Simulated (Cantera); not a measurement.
Stirred combustor or abatement burner

A perfectly stirred reactor is fed with C2H4 : O2 : N2 = 1 : 3.06 : 11.5 (molar parts), at 5.00 bar; it is adiabatic with a 500 K inlet, and is followed from long to short residence time, starting on the burning branch (τ in s: 0.14, 0.057, 0.023, 0.0091, 0.0036, 0.0014, 0.00058, 0.00023, 9.2e-05, 3.7e-05, 1.5e-05).

Detailed kinetics in Cantera: GRI-Mech 3.0 (53 species, 325 reactions). GRI-Mech 3.0 was tuned for natural gas; its chemistry of ethylene as a main component is partial and can be far from experiment.

| τ (s) | T (K) | x C2H4 | x O2 | x CH2 | x HO2 | x C2H |
|---|---|---|---|---|---|---|
| 0.14 | 2502 | 1.37e-7 | 0.0106 | 1.24e-8 | 2.52e-6 | 3.20e-9 |
| 0.057 | 2501 | 3.32e-7 | 0.0108 | 3.02e-8 | 2.56e-6 | 7.76e-9 |
| 0.023 | 2500 | 8.06e-7 | 0.0111 | 7.37e-8 | 2.66e-6 | 1.87e-8 |
| 0.0091 | 2495 | 1.95e-6 | 0.0119 | 1.80e-7 | 2.85e-6 | 4.43e-8 |
| 0.0036 | 2482 | 4.57e-6 | 0.0131 | 4.25e-7 | 3.21e-6 | 9.95e-8 |
| 0.0014 | 2453 | 1.03e-5 | 0.0150 | 9.57e-7 | 3.92e-6 | 2.08e-7 |
| 0.00058 | 2407 | 2.07e-5 | 0.0175 | 1.90e-6 | 5.23e-6 | 3.75e-7 |
| 0.00023 | 2340 | 4.16e-5 | 0.0209 | 3.62e-6 | 7.91e-6 | 6.45e-7 |
| 9.2e-5 | 2256 | 8.45e-5 | 0.0249 | 6.62e-6 | 1.28e-5 | 1.06e-6 |
| 3.7e-5 | 2158 | 0.000184 | 0.0299 | 1.21e-5 | 2.14e-5 | 1.71e-6 |
| 1.5e-5 | 2041 | 0.000472 | 0.0377 | 2.37e-5 | 3.89e-5 | 2.76e-6 |
x: mole fraction; the columns are a selection and need not sum to one.
